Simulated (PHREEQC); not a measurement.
PHREEQC input (Pitzer model, pitzer.dat):

```
SOLUTION 1
  temp 20
  units mol/kgw
  pH 7 charge
  K 2.94
  Br 0.44
END
```

Output (species under 1e-12 mol/kgw left out):

```
Initial solution 1.

-----------------------------Solution composition------------------------------

	Elements           Molality       Moles

	Br                4.400e-01   4.400e-01
	K                 2.940e+00   2.940e+00

----------------------------Description of solution----------------------------

                                       pH  =  14.737      Charge balance
                                       pe  =   4.000
    Specific Conductance (µS/cm,  20°C)  = 308521
                        Density (g/cm³)  =   1.14084
                               Volume (L)  =   1.04540
                        Activity of water  =   0.886
                 Ionic strength (mol/kgw)  =   2.940e+00
                       Mass of water (kg)  =   1.000e+00
                 Total alkalinity (eq/kg)  =   2.500e+00
                       Temperature (°C)  =  20.00
                  Electrical balance (eq)  =  -1.502e-08
 Percent error, 100*(Cat-|An|)/(Cat+|An|)  =  -0.00
                               Iterations  =  13
                         Gamma iterations  =   4
                      Osmotic coefficient  =   1.14772
                         Density of water  =   0.99820
                                  Total H  = 1.135124e+02
                                  Total O  = 5.800622e+01

----------------------------Distribution of species----------------------------

                                                    MacInnes  MacInnes
                                MacInnes       Log       Log       Log    mole V
   Species          Molality    Activity  Molality  Activity     Gamma  cm³/mol

   OH-             2.500e+00   3.305e+00     0.398     0.519     0.121      0.39
   H2O             5.551e+01   8.855e-01     1.744    -0.053     0.000     18.05
Br            4.400e-01
   Br-             4.400e-01   2.265e-01    -0.357    -0.645    -0.288     25.57
K             2.940e+00
   K+              2.940e+00   2.034e+00     0.468     0.308    -0.160     10.67

------------------------------Saturation indices-------------------------------

  Phase               SI** log IAP   log K(293 K,   1 atm)

  H2O(g)           -1.69     -0.05    1.63  H2O

**For a gas, SI = log10(fugacity). Fugacity = pressure * phi / 1 atm.
  For ideal gases, phi = 1.
```

This is a speciation only: nothing precipitates in the calculation. In brines, pH and single-ion activities rest on the MacInnes convention. Rows of some solids may be left out of the saturation table. The pe isn't typed and stays at its default of 4, so the indices of metals, sulfur and redox gases mean little.
